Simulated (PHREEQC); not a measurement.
# Geothermal or formation water (model solution)

A made-up water analysis in mmol/kgw, 50 °C, pH 6.44:

| constituent | mmol/kgw |
|---|---|
| Na | 172 |
| K | 38.2 |
| Ca | 3.12 |
| Mg | 20.3 |
| Cl | 213 |
| S(6) | 18.8 |
| Alkalinity (meq/kgw) | 10.8 |

Valence states are taken as typed.

All values are PHREEQC results (Pitzer model, pitzer.dat), not measurements.

Q: Give the saturation index SI = log(IAP/K) of Magnesite (MgCO3), Kieserite (MgSO4:H2O), before anything precipitates. Which could form?

A: Magnesite -0.27; Kieserite -4.09. All of them are undersaturated. (pH 6.44.)

Away from 25 °C the constants follow the database's enthalpies or fits; those with neither stay at their 25 °C values.

A positive SI says that a solid can form, not how fast.
